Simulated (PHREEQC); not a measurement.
0.053 g of hydrous ferric oxide (600 m²/g; 0.2 weak and 0.005 strong sites per Fe, Dzombak-Morel constants, diffuse double layer) in 1 kg of water with 0.05 mol/kgw of an inert sodium salt and 2.3e-07 mol/kgw NaAsO2, at 25 °C; the pH is set by adding NaOH or the inert anion's acid. The system is closed to oxygen. The system is closed to CO2. Nothing may precipitate in this run.

Base run: PHREEQC, ion-association model, wateq4f.dat. Each further column changes one thing. The table gives As sorbed (%).

```tsv
pH	base	background salt from 0.05 to 0.005 mol/kgw	oxide from 0.053 to 0.27 g/kgw	9.3e-05 mol/kgw NiCl2 added
3	52.6	84.7	84.9	52.5
3.75	81.6	92.7	95.8	81.6
4.5	91.5	94.8	98.2	91.5
5.25	94.5	95.6	98.9	94.5
6	95.5	95.8	99.1	95.5
6.75	95.8	95.9	99.2	95.8
7.5	95.8	95.8	99.2	94.5
8.25	95.4	95.4	99.1	87.0
9	92.6	93.0	98.5	54.5
```

The oxide is taken as insoluble; below pH 4 it would dissolve. In at least one series the solution becomes supersaturated in solids that the run did not let form, among them Ni(OH)2.
